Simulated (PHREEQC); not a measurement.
A solution holds 1.4 mmol/kgw HF, 14 mmol/kgw NaF, 27 mmol/kgw H2SiF6 and 170 mmol/kgw HCl, at 28 °C. Closed to the air; pH follows from the charge balance.

Computed with PHREEQC (ion-association model, wateq4f.dat).

Give the saturation index SI = log(IAP/K) of Chalcedony (SiO2), SiO2(a) (SiO2), Halite (NaCl), Quartz (SiO2), before anything precipitates. Which could form?

Chalcedony -0.27; SiO2(a) -1.10; Halite -4.51; Quartz +0.15. Supersaturated: Quartz. (pH 0.78.)

SiF6-2 is the database's only silicon fluoride.
